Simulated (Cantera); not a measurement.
A perfectly stirred reactor is fed with C2H4 : O2 : N2 = 1 : 5.17 : 19.4 (molar parts), equivalence ratio 0.58, at 1.00 bar; it is adiabatic with a 700 K inlet, and is followed from long to short residence time, starting on the burning branch (τ in s: 0.043, 0.019, 0.0081, 0.0035, 0.0015, 0.00066, 0.00028, 0.00012, 5.3e-05, 2.3e-05).

Detailed kinetics in Cantera: GRI-Mech 3.0 (53 species, 325 reactions). GRI-Mech 3.0 was tuned for natural gas; its chemistry of ethylene as a main component is partial and can be far from experiment.

Problem. What does this change do: C2H4 1 to 1.3 parts?

Solution. 
```csv
quantity,before,after
"blow-out, bracketed by the residence times tried","burning at 53.0 µs, out at 23.0 µs","burning at 23.0 µs, the shortest tried"
x(C2H4) at τ = 43.0 ms,3.48e-6,1.57e-6
x(O2) at τ = 43.0 ms,0.0844,0.0492
x(C2H2) at τ = 43.0 ms,1.40e-6,9.72e-7
x(CH2) at τ = 43.0 ms,4.16e-8,7.08e-8
x(N2O) at τ = 43.0 ms,4.79e-7,4.55e-7
x(C2H4) at τ = 0.660 ms,5.07e-5,3.81e-5
x(O2) at τ = 0.660 ms,0.0873,0.0575
x(C2H2) at τ = 0.660 ms,6.84e-6,1.04e-5
x(CH2) at τ = 0.660 ms,1.21e-6,1.77e-6
x(N2O) at τ = 0.660 ms,3.83e-7,2.58e-7
```

Problem. What does this change do: pressure from 1.00 bar to 2.00 bar?

Solution. 
```csv
quantity,before,after
"blow-out, bracketed by the residence times tried","burning at 53.0 µs, out at 23.0 µs","burning at 23.0 µs, the shortest tried"
x(C2H4) at τ = 43.0 ms,3.48e-6,2.70e-6
x(O2) at τ = 43.0 ms,0.0844,0.0844
x(C2H2) at τ = 43.0 ms,1.40e-6,1.42e-6
x(CH2) at τ = 43.0 ms,4.16e-8,2.32e-8
x(N2O) at τ = 43.0 ms,4.79e-7,6.21e-7
x(C2H4) at τ = 0.660 ms,5.07e-5,4.11e-5
x(O2) at τ = 0.660 ms,0.0873,0.0863
x(C2H2) at τ = 0.660 ms,6.84e-6,7.40e-6
x(CH2) at τ = 0.660 ms,1.21e-6,8.29e-7
x(N2O) at τ = 0.660 ms,3.83e-7,9.07e-7
```
